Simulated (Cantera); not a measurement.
An isothermal, constant-pressure homogeneous reactor starts with 1.76 % C2H4, 1.27 % O2, 97.0 % N2, equivalence ratio 4.1, at 1400 K and 0.987 atm.

Detailed kinetics in Cantera: GRI-Mech 3.0 (53 species, 325 reactions). GRI-Mech 3.0 was tuned for natural gas; its chemistry of ethylene as a main component is partial and can be far from experiment. GRI-Mech 3.0 stops at C3 and has no aromatics, soot or wall deposition, so with more carbon than oxygen in the feed, carbon stays in small species such as C2H2 where larger ones or solid carbon would form.

x: mole fraction; the columns are a selection and need not sum to one.

```json
[
 {"t (s)": "7.00e-5", "x C2H4": "0.0176", "x O2": "0.0127", "x CO2": "2.17e-11", "x H2": "2.23e-6", "x O": "…"},
 {"t (s)": "0.000146", "x C2H4": "0.0173", "x O2": "0.0126", "x CO2": "3.12e-7", "x H2": "0.000133", "x O": "…"},
 {"t (s)": "0.000305", "x C2H4": "0.00893", "x O2": "0.00642", "x CO2": "0.000325", "x H2": "0.00709", "x O": "…"},
 {"t (s)": "0.000637", "x C2H4": "0.00564", "x O2": "0.00365", "x CO2": "0.000563", "x H2": "0.0103", "x O": "…"},
 {"t (s)": "0.00133", "x C2H4": "0.00363", "x O2": "0.00218", "x CO2": "0.000706", "x H2": "0.0123", "x O": "…"},
 {"t (s)": "0.00277", "x C2H4": "0.00218", "x O2": "0.00130", "x CO2": "0.000797", "x H2": "0.0137", "x O": "…"},
 {"t (s)": "0.00579", "x C2H4": "0.00120", "x O2": "0.000781", "x CO2": "0.000859", "x H2": "0.0146", "x O": "…"},
 {"t (s)": "0.0121", "x C2H4": "0.000616", "x O2": "0.000463", "x CO2": "0.000907", "x H2": "0.0152", "x O": "…"},
 {"t (s)": "0.0252", "x C2H4": "0.000312", "x O2": "0.000262", "x CO2": "0.000949", "x H2": "0.0154", "x O": "…"},
 {"t (s)": "0.0527", "x C2H4": "0.000179", "x O2": "0.000138", "x CO2": "0.000991", "x H2": "0.0156", "x O": "…"},
 {"t (s)": "0.110", "x C2H4": "0.000128", "x O2": "6.55e-5", "x CO2": "0.00103", "x H2": "0.0156", "x O": "3.45e-10"},
 {"t (s)": "0.230", "x C2H4": "0.000111", "x O2": "2.69e-5", "x CO2": "0.00108", "x H2": "0.0157", "x O": "8.49e-11"},
 {"t (s)": "0.479", "x C2H4": "0.000106", "x O2": "8.36e-6", "x CO2": "0.00114", "x H2": "0.0157", "x O": "1.80e-11"},
 {"t (s)": "1.00", "x C2H4": "0.000105", "x O2": "1.33e-6", "x CO2": "0.00122", "x H2": "0.0159", "x O": "2.41e-12"}
]
```

Question: What belongs in the gaps?

Answer: 
- 7.00e-5, x O: 8.88e-9
- 0.000146, x O: 3.69e-6
- 0.000305, x O: 5.31e-6
- 0.000637, x O: 1.26e-6
- 0.00133, x O: 3.95e-7
- 0.00277, x O: 1.24e-7
- 0.00579, x O: 3.92e-8
- 0.0121, x O: 1.27e-8
- 0.0252, x O: 4.10e-9
- 0.0527, x O: 1.25e-9
